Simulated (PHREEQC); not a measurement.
Part of a PHREEQC output (ion-association model, phreeqc.dat) (species under 1e-09 mol/kgw left out):

```
Initial solution 1.

-----------------------------Solution composition------------------------------

	Elements           Molality       Moles

	Cl                2.400e-03   2.400e-03
	Mg                3.400e-02   3.400e-02
	Na                2.200e-02   2.200e-02
	S(6)              4.500e-02   4.500e-02
	Sr                1.200e-03   1.200e-03

----------------------------Description of solution----------------------------

                                       pH  =   6.945      Charge balance
                                       pe  =   4.000
    Specific Conductance (µS/cm,  20°C)  = 4944
                        Density (g/cm³)  =   1.00389
                               Volume (L)  =   1.00195
                        Activity of water  =   0.999
                 Ionic strength (mol/kgw)  =   1.067e-01
                       Mass of water (kg)  =   1.000e+00
                 Total alkalinity (eq/kg)  =  -1.063e-16
                       Temperature (°C)  =  20.00
                  Electrical balance (eq)  =  -3.424e-12
 Percent error, 100*(Cat-|An|)/(Cat+|An|)  =  -0.00
                               Iterations  =   6
                                  Total H  = 1.110124e+02
                                  Total O  = 5.568622e+01

----------------------------Distribution of species----------------------------

                                               Log       Log       Log    mole V
   Species          Molality    Activity  Molality  Activity     Gamma  cm³/mol

   H+              1.377e-07   1.134e-07    -6.861    -6.945    -0.084      0.00
   OH-             7.947e-08   6.026e-08    -7.100    -7.220    -0.120     -3.95
   H2O             5.551e+01   9.985e-01     1.744    -0.001     0.000     18.05
Cl            2.400e-03
   Cl-             2.400e-03   1.832e-03    -2.620    -2.737    -0.117     18.17
Mg            3.400e-02
   Mg+2            1.855e-02   7.478e-03    -1.732    -2.126    -0.395    -20.96
   MgSO4           1.545e-02   1.583e-02    -1.811    -1.801     0.011      5.63
   MgOH+           1.890e-07   1.510e-07    -6.724    -6.821    -0.097     (0)
Na            2.200e-02
   Na+             2.096e-02   1.641e-02    -1.679    -1.785    -0.106     -1.35
   NaSO4-          1.043e-03   8.197e-04    -2.982    -3.086    -0.105     16.49
S(6)          4.500e-02
   SO4-2           2.801e-02   1.029e-02    -1.553    -1.987    -0.435     14.86
   MgSO4           1.545e-02   1.583e-02    -1.811    -1.801     0.011      5.63
   NaSO4-          1.043e-03   8.197e-04    -2.982    -3.086    -0.105     16.49
   SrSO4           5.014e-04   5.139e-04    -3.300    -3.289     0.011     24.04
   HSO4-           1.309e-07   1.020e-07    -6.883    -6.991    -0.108     40.17
Sr            1.200e-03
   Sr+2            6.986e-04   2.718e-04    -3.156    -3.566    -0.410    -17.03
   SrSO4           5.014e-04   5.139e-04    -3.300    -3.289     0.011     24.04

------------------------------Saturation indices-------------------------------

  Phase               SI** log IAP   log K(293 K,   1 atm)

  Celestite         1.08     -5.55   -6.63  SrSO4
  H2(g)           -21.93    -25.02   -3.09  H2
  H2O(g)           -1.63     -0.00    1.63  H2O
  Halite           -6.09     -4.52    1.57  NaCl
  O2(g)           -41.13    -43.99   -2.85  O2

**For a gas, SI = log10(fugacity). Fugacity = pressure * phi / 1 atm.
  For ideal gases, phi = 1.
```

### Question
What share of the S does its main species hold, and what mean charge does dissolved S carry?

### Answer
SO4-2 holds 62 % of the S; over all its species the charge per S is -1.27.

This is a speciation only: nothing precipitates in the calculation. Saturation is exceeded, for instance for Celestite; the values hold only as long as no solid forms. Rows of some solids may be left out of the saturation table. The pe isn't typed and stays at its default of 4, so the indices of metals, sulfur and redox gases mean little.
